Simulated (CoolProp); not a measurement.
A single-stage vapour-compression cycle with the fluid: evaporating at 286.15 K (dew point), condensing at 351.15 K (bubble point), superheat 2 K, subcooling 5 K, compressor efficiency 0.9, no pressure losses. The same conditions are run with several fluids, on thermodynamics alone (safety and materials aside).

Model: reference Helmholtz-energy equation of state of each fluid (n-hexane: Thol 2019; neopentane: Lemmon 2006; R1234ze(E): Thol 2016; isohexane: Lemmon 2006; cyclopropane: Polt 1992; propane: Lemmon 2009), in CoolProp. The equations of Platzer and Polt are older, rougher fits.

Problem. Rank n-hexane, neopentane, R1234ze(E), isohexane, cyclopropane, propane by cooling COP, highest first.

Solution. n-hexane (3.04), isohexane (2.98), cyclopropane (2.95), neopentane (2.71), R1234ze(E) (2.51), propane (2.40)

```tsv
fluid	pressure ratio	discharge temperature (K)	refrigerating effect (kJ/kg)	volumetric capacity (kJ/m³)
n-hexane	11.5	351.1	236	100
neopentane	6.14	351.1	170	618
R1234ze(E)	5.64	353.6	89.6	1610
isohexane	10.3	351.2	219	134
cyclopropane	4.71	373.9	277	2800
propane	4.36	362.1	182	2690
```

The compression ends wet for: n-hexane; neopentane; isohexane.
